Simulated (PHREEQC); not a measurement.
KOH is added in steps, without added water, to 1 kg of water holding 0.025 mol/kgw MgCl2 and 0.00028 mol/kgw Na2SO4, at 20 °C. No CO2 enters from the air. The run lets Arcanite, Bischofite, Bloedite, Brucite, Carnallite, Epsomite, Glaserite, Halite, Hexahydrite, Kainite, Kieserite, Leonite, Mirabilite, Misenite, Schoenite, Sylvite, Thenardite, MgCl2_4H2O precipitate or redissolve, and no other solid.

Base run: PHREEQC, Pitzer model, pitzer.dat. Each further column changes one thing. The table gives pH.

```json
[
 {"KOH added (mol)": "0", "base": "6.88", "MgCl2 from 0.025 to 0.0375 mol/kgw": "6.83", "no solid may form": "6.88"},
 {"KOH added (mol)": "0.0105", "base": "9.73", "MgCl2 from 0.025 to 0.0375 mol/kgw": "9.64", "no solid may form": "11.74"},
 {"KOH added (mol)": "0.0175", "base": "9.77", "MgCl2 from 0.025 to 0.0375 mol/kgw": "(withheld)", "no solid may form": "12.00"},
 {"KOH added (mol)": "0.028", "base": "9.85", "MgCl2 from 0.025 to 0.0375 mol/kgw": "(withheld)", "no solid may form": "(withheld)"},
 {"KOH added (mol)": "0.0385", "base": "9.99", "MgCl2 from 0.025 to 0.0375 mol/kgw": "(withheld)", "no solid may form": "12.43"},
 {"KOH added (mol)": "0.0455", "base": "10.19", "MgCl2 from 0.025 to 0.0375 mol/kgw": "(withheld)", "no solid may form": "12.52"},
 {"KOH added (mol)": "0.056", "base": "11.86", "MgCl2 from 0.025 to 0.0375 mol/kgw": "(withheld)", "no solid may form": "12.64"}
]
```

Q: Fill in the missing entries.

A: 
- 0.0175, MgCl2 from 0.025 to 0.0375 mol/kgw: 9.67
- 0.028, MgCl2 from 0.025 to 0.0375 mol/kgw: 9.71
- 0.028, no solid may form: 12.26
- 0.0385, MgCl2 from 0.025 to 0.0375 mol/kgw: 9.76
- 0.0455, MgCl2 from 0.025 to 0.0375 mol/kgw: 9.81
- 0.056, MgCl2 from 0.025 to 0.0375 mol/kgw: 9.91

 In at least one series the solution becomes supersaturated in solids that the run did not let form, among them Brucite.
